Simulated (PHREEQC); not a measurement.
PHREEQC input (ion-association model, phreeqc.dat):

```
SOLUTION 1
  temp 8.4
  units mmol/kgw
  pH 7 charge
  P 21
  K 0.53
END
```

Output:

```
Initial solution 1.

-----------------------------Solution composition------------------------------

	Elements           Molality       Moles

	K                 5.300e-04   5.300e-04
	P                 2.100e-02   2.100e-02

----------------------------Description of solution----------------------------

                                       pH  =   2.038      Charge balance
                                       pe  =   4.000
    Specific Conductance (µS/cm,   8°C)  = 2352
                        Density (g/cm³)  =   1.00106
                               Volume (L)  =   1.00102
                        Activity of water  =   0.999
                 Ionic strength (mol/kgw)  =   1.056e-02
                       Mass of water (kg)  =   1.000e+00
                 Total alkalinity (eq/kg)  =  -2.047e-02
                       Temperature (°C)  =   8.40
                  Electrical balance (eq)  =  -3.931e-12
 Percent error, 100*(Cat-|An|)/(Cat+|An|)  =  -0.00
                               Iterations  =  10
                                  Total H  = 1.110749e+02
                                  Total O  = 5.559022e+01

----------------------------Distribution of species----------------------------

                                               Log       Log       Log    mole V
   Species          Molality    Activity  Molality  Activity     Gamma  cm³/mol

   H+              1.003e-02   9.166e-03    -1.999    -2.038    -0.039      0.00
   OH-             3.087e-13   2.779e-13   -12.510   -12.556    -0.046     -5.09
   H2O             5.551e+01   9.995e-01     1.744    -0.000     0.000     18.02
H(0)          1.414e-15
   H2              7.068e-16   7.085e-16   -15.151   -15.150     0.001     28.63
K             5.300e-04
   K+              5.300e-04   4.772e-04    -3.276    -3.321    -0.046      8.36
   KHPO4-          6.033e-11   5.461e-11   -10.219   -10.263    -0.043     39.64
O(0)          0.000e+00
   O2              0.000e+00   0.000e+00   -67.755   -67.754     0.001     28.75
P             2.100e-02
   H2PO4-          1.056e-02   9.561e-03    -1.976    -2.019    -0.043     33.62
   H3PO4           1.044e-02   1.046e-02    -1.981    -1.980     0.001     46.23
   HPO4-2          8.779e-08   5.869e-08    -7.057    -7.231    -0.175      7.24
   KHPO4-          6.033e-11   5.461e-11   -10.219   -10.263    -0.043     39.64
   PO4-3           5.164e-18   2.032e-18   -17.287   -17.692    -0.405    -21.45

------------------------------Saturation indices-------------------------------

  Phase               SI** log IAP   log K(281 K,   1 atm)

  H2(g)           -12.10    -15.15   -3.05  H2
  H2O(g)           -1.96     -0.00    1.96  H2O
  O2(g)           -65.00    -67.75   -2.75  O2

**For a gas, SI = log10(fugacity). Fugacity = pressure * phi / 1 atm.
  For ideal gases, phi = 1.
```

This is a speciation only: nothing precipitates in the calculation. Constants without temperature data keep their 25 °C values here. Rows of some solids may be left out of the saturation table. The pe isn't typed and stays at its default of 4, so the indices of metals, sulfur and redox gases mean little. Solids whose constants lack an enthalpy keep their 25 °C log K in the table.
